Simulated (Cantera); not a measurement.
Feed: 1 mol Fe, a varied amount of NH3, 11 mol CO, equilibrated at 1573 K and 4.60 bar.

Points: n(NH3) (mol) = 0.18, 0.25, 0.35, 0.5, 0.71, 1, 1.4, 2, 2.8, 4, 5.6, 8, 11.

Cantera's Mixture.equilibrate('TP', solver="vcs", rtol=1e-11, max_steps=5000) on the NASA tables stopped like this:

```
1
T = 1573 K  P = 460000 Pa  n(NH3) = 1 mol  gas = 12.98 mol
   x: CO 8.448e-01  H2 1.148e-01  N2 3.847e-02  CO2 1.180e-03  H2O 4.640e-04  HCN 1.148e-04  CH4 1.113e-04
   condensed (mol): C(gr) 0.0183  Fe(c) 1
T = 1573 K  P = 460000 Pa  n(NH3) = 1.4 mol  gas = 13.77 mol
   x: CO 7.959e-01  H2 1.514e-01  N2 5.074e-02  CO2 1.047e-03  H2O 5.764e-04  CH4 1.934e-04  HCN 1.513e-04
   condensed (mol): C(gr) 0.01747  Fe(c) 1
T = 1573 K  P = 460000 Pa  n(NH3) = 2 mol  gas = 14.97 mol
   x: CO 7.323e-01  H2 1.989e-01  N2 6.669e-02  CO2 8.867e-04  H2O 6.967e-04  CH4 3.339e-04  HCN 1.989e-04
   condensed (mol): C(gr) 0.01552  Fe(c) 1
ERROR: FAILURE its = 5001!

*******************************************************************************
CanteraError thrown by MultiPhase::equilibrate:
VCS solver failed. Return code: -1
*******************************************************************************
```

### Question
What got this run through?

### Answer
This is not unique; one that fits is The failure is numerical, not chemical. The same input converged with solver="gibbs", rtol=1e-10, max_steps=50000, and the result passed a check of the equilibrium conditions:
```
T = 1573 K  P = 460000 Pa  n(NH3) = 0.18 mol  gas = 11.34 mol
   x: CO 9.667e-01  H2 2.367e-02  N2 7.924e-03  CO2 1.545e-03  H2O 1.095e-04  HCN 2.365e-05
   condensed (mol): C(gr) 0.01843  Fe(c) 1
T = 1573 K  P = 460000 Pa  n(NH3) = 0.25 mol  gas = 11.48 mol
   x: CO 9.549e-01  H2 3.248e-02  N2 1.087e-02  CO2 1.508e-03  H2O 1.484e-04  HCN 3.245e-05
   condensed (mol): C(gr) 0.01852  Fe(c) 1
T = 1573 K  P = 460000 Pa  n(NH3) = 0.35 mol  gas = 11.68 mol
   x: CO 9.386e-01  H2 4.469e-02  N2 1.496e-02  CO2 1.457e-03  H2O 2.006e-04  HCN 4.465e-05  CH4 1.685e-05
   condensed (mol): C(gr) 0.01861  Fe(c) 1
T = 1573 K  P = 460000 Pa  n(NH3) = 0.5 mol  gas = 11.98 mol
   x: CO 9.152e-01  H2 6.223e-02  N2 2.084e-02  CO2 1.385e-03  H2O 2.724e-04  HCN 6.218e-05  CH4 3.268e-05
   condensed (mol): C(gr) 0.01867  Fe(c) 1
T = 1573 K  P = 460000 Pa  n(NH3) = 0.71 mol  gas = 12.4 mol
   x: CO 8.842e-01  H2 8.536e-02  N2 2.859e-02  CO2 1.293e-03  H2O 3.610e-04  HCN 8.530e-05  CH4 6.149e-05
   condensed (mol): C(gr) 0.01862  Fe(c) 1
T = 1573 K  P = 460000 Pa  n(NH3) = 1 mol  gas = 12.98 mol
   x: CO 8.448e-01  H2 1.148e-01  N2 3.847e-02  CO2 1.180e-03  H2O 4.640e-04  HCN 1.148e-04  CH4 1.113e-04
   condensed (mol): C(gr) 0.0183  Fe(c) 1
T = 1573 K  P = 460000 Pa  n(NH3) = 1.4 mol  gas = 13.77 mol
   x: CO 7.959e-01  H2 1.514e-01  N2 5.074e-02  CO2 1.047e-03  H2O 5.764e-04  CH4 1.934e-04  HCN 1.513e-04
   condensed (mol): C(gr) 0.01747  Fe(c) 1
T = 1573 K  P = 460000 Pa  n(NH3) = 2 mol  gas = 14.97 mol
   x: CO 7.323e-01  H2 1.989e-01  N2 6.669e-02  CO2 8.867e-04  H2O 6.967e-04  CH4 3.339e-04  HCN 1.989e-04
   condensed (mol): C(gr) 0.01552  Fe(c) 1
T = 1573 K  P = 460000 Pa  n(NH3) = 2.8 mol  gas = 16.57 mol
   x: CO 6.618e-01  H2 2.515e-01  N2 8.438e-02  H2O 7.962e-04  CO2 7.241e-04  CH4 5.339e-04  HCN 2.516e-04
   condensed (mol): C(gr) 0.01187  Fe(c) 1
T = 1573 K  P = 460000 Pa  n(NH3) = 4 mol  gas = 18.96 mol
   x: CO 5.783e-01  H2 3.138e-01  N2 1.053e-01  H2O 8.679e-04  CH4 8.309e-04  CO2 5.530e-04  HCN 3.139e-04  NH3 1.318e-05  H 1.062e-05
   condensed (mol): C(gr) 0.004789  Fe(c) 1
T = 1573 K  P = 460000 Pa  n(NH3) = 5.6 mol  gas = 22.14 mol
   x: CO 4.949e-01  H2 3.760e-01  N2 1.263e-01  CH4 1.075e-03  H2O 9.881e-04  CO2 4.496e-04  HCN 3.389e-04  NH3 1.892e-05  H 1.162e-05
   condensed (mol): Fe(c) 1
T = 1573 K  P = 460000 Pa  n(NH3) = 8 mol  gas = 26.93 mol
   x: H2 4.419e-01  CO 4.066e-01  N2 1.484e-01  CH4 1.205e-03  H2O 1.175e-03  CO2 3.738e-04  HCN 3.233e-04  NH3 2.613e-05  H 1.260e-05
   condensed (mol): Fe(c) 1
T = 1573 K  P = 460000 Pa  n(NH3) = 11 mol  gas = 32.9 mol
   x: H2 4.974e-01  CO 3.324e-01  N2 1.670e-01  H2O 1.296e-03  CH4 1.274e-03  HCN 3.037e-04  CO2 2.994e-04  NH3 3.311e-05  H 1.337e-05
   condensed (mol): Fe(c) 1
```

The gas is ideal and each condensed phase is pure. Iron dissolves carbon and melts from about 1420 K in contact with it, which pure phases cannot show. Condensed phases not in the tables: cementite and carbon dissolved in iron.
